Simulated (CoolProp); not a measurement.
The fluid at 448.29 K and 1.86 MPa flows at 2.5 m/s in a round tube of 20 mm bore and 15 µm roughness, fully developed (64/Re and Nu = 3.66 if laminar; Colebrook and Gnielinski if turbulent). The same conditions are run with several fluids, on thermodynamics alone (safety and materials aside).

Computed with CoolProp (reference Helmholtz-energy equation of state of each fluid (n-hexane: Thol 2019; toluene: Lemmon 2006; n-decane: Lemmon 2006; n-dodecane: Lemmon 2004; p-xylene: Zhou 2012)).

| fluid | Reynolds number | Darcy friction factor | pressure drop (Pa/m) | heat-transfer coefficient (W/(m² K)) | mass flow (kg/h) |
|---|---|---|---|---|---|
| n-hexane | 285000 | 0.0196 | (withheld) | 5430 | 1380 |
| toluene | 217000 | 0.0199 | 2210 | 5080 | 2010 |
| n-decane | 147000 | (withheld) | 1940 | 4350 | 1720 |
| n-dodecane | 115000 | 0.0210 | 2080 | 4090 | 1790 |
| p-xylene | (withheld) | 0.0200 | 2240 | 4990 | 2030 |

Task: What belongs in the gaps?

Result: 
- n-hexane, pressure drop (Pa/m): 1490
- n-decane, Darcy friction factor: 0.0205
- p-xylene, Reynolds number: 206000

Transport values come from each fluid's own correlations.
